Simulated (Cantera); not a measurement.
**Adiabatic ignition**

An adiabatic, constant-pressure homogeneous reactor starts with 3.69 % C2H4, 18.8 % O2, 77.5 % N2, at 1423 K and 0.395 atm.

Detailed kinetics in Cantera: GRI-Mech 3.0 (53 species, 325 reactions). GRI-Mech 3.0 was tuned for natural gas; its chemistry of ethylene as a main component is partial and can be far from experiment.

| t (s) | T (K) | x C2H4 | x O2 | x CH2O | x N2O | x H2O | x C2H6 | x H |
|---|---|---|---|---|---|---|---|---|
| 3.00e-6 | 1423 | 0.0369 | 0.188 | 5.07e-11 | <1e-12 | 2.02e-11 | <1e-12 | 1.62e-10 |
| 8.42e-6 | 1423 | 0.0369 | 0.188 | 3.46e-10 | <1e-12 | 3.75e-10 | <1e-12 | 6.27e-10 |
| 2.36e-5 | 1423 | 0.0369 | 0.188 | 5.80e-9 | <1e-12 | 9.29e-9 | <1e-12 | 6.29e-9 |
| 6.62e-5 | 1423 | 0.0369 | 0.188 | 1.90e-6 | 4.09e-12 | 3.23e-6 | 4.14e-10 | 1.79e-6 |
| 0.000186 | 2057 | <1e-12 | 0.0853 | 1.55e-11 | 1.13e-7 | 0.0529 | <1e-12 | 0.0119 |
| 0.000521 | 2194 | <1e-12 | 0.0788 | 9.83e-12 | 1.23e-7 | 0.0540 | <1e-12 | 0.00995 |
| 0.00146 | 2357 | <1e-12 | 0.0782 | 6.33e-12 | 2.00e-7 | 0.0599 | <1e-12 | 0.00441 |
| 0.00410 | 2468 | <1e-12 | 0.0768 | 4.02e-12 | 3.47e-7 | 0.0641 | <1e-12 | 0.00190 |
| 0.0115 | 2478 | <1e-12 | 0.0753 | 3.75e-12 | 3.80e-7 | 0.0647 | <1e-12 | 0.00164 |
| 0.0323 | 2472 | <1e-12 | 0.0730 | 3.64e-12 | 4.05e-7 | 0.0649 | <1e-12 | 0.00158 |
| 0.0906 | 2468 | <1e-12 | 0.0716 | 3.58e-12 | 4.28e-7 | 0.0651 | <1e-12 | 0.00154 |
| 0.254 | 2468 | <1e-12 | 0.0715 | 3.57e-12 | 4.30e-7 | 0.0651 | <1e-12 | 0.00154 |
| 0.713 | 2468 | <1e-12 | 0.0715 | 3.57e-12 | 4.30e-7 | 0.0651 | <1e-12 | 0.00154 |
| 2.00 | 2468 | <1e-12 | 0.0715 | 3.57e-12 | 4.30e-7 | 0.0651 | <1e-12 | 0.00154 |
x: mole fraction; the columns are a selection and need not sum to one.

```yaml
time_of_steepest_temperature_rise: 0.139 ms
temperature at 2.00 s: 2468 K
equilibrium_temperature: 2468 K
x(C2H4) at 2.00 s: <1e-12 (gas-phase equilibrium <1e-12)
x(O2) at 2.00 s: 0.0715 (gas-phase equilibrium 0.0715)
x(CH2O) at 2.00 s: 3.57e-12 (gas-phase equilibrium 3.57e-12)
```
